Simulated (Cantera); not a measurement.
Source: NASA polynomial tables (part measured, part estimated), evaluated in Cantera. Values are per mole of reaction as written; species without (g) are pure solids or liquids, kept so even where they would boil at 1 bar. TiN: taken at fixed stoichiometry.

**Question.** Between 1225 and 2625 K, where is each reaction favourable under standard conditions?
- TiN = N(g) + Ti

**Answer.** 
- TiN = N(g) + Ti: ΔG° is 619 kJ at 1225 K and 390 kJ at 2625 K; it stays positive (K < 1). ΔH° is 832 kJ and ΔS° 168 J/K at 2625 K.
